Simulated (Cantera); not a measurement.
Source: NASA polynomial tables (part measured, part estimated), evaluated in Cantera. Values are per mole of reaction as written; species without (g) are pure solids or liquids, kept so even where they would boil at 1 bar.

Cu + CF₄(g) + HF(g) → CHF₃(g) + CuF₂

```
T (K)  ΔH° (kJ)  ΔS° (J/K)  ΔG° (kJ)  log10 K  condensed phases
-----  --------  ---------  --------  -------  ----------------
1123       42.6      -62.6     113.0    -5.25    Cu(s), CuF₂(l)
1323       49.0      -57.4     124.9    -4.93    Cu(s), CuF₂(l)
1523        [?]        [?]       [?]      [?]    Cu(l), CuF₂(l)
1723        [?]        [?]       [?]      [?]    Cu(l), CuF₂(l)
1923       54.1      -55.7     161.2    -4.38    Cu(l), CuF₂(l)
2123       60.2      -52.7     172.1    -4.23    Cu(l), CuF₂(l)
2323        [?]        [?]       [?]      [?]    Cu(l), CuF₂(l)
```

What belongs in the gaps?


- 1523, ΔH° (kJ): 41.9
- 1523, ΔS° (J/K): -62.8
- 1523, ΔG° (kJ): 137.6
- 1523, log10 K: -4.72
- 1723, ΔH° (kJ): 48.0
- 1723, ΔS° (J/K): -59.1
- 1723, ΔG° (kJ): 149.8
- 1723, log10 K: -4.54
- 2323, ΔH° (kJ): 66.3
- 2323, ΔS° (J/K): -50.0
- 2323, ΔG° (kJ): 182.3
- 2323, log10 K: -4.10
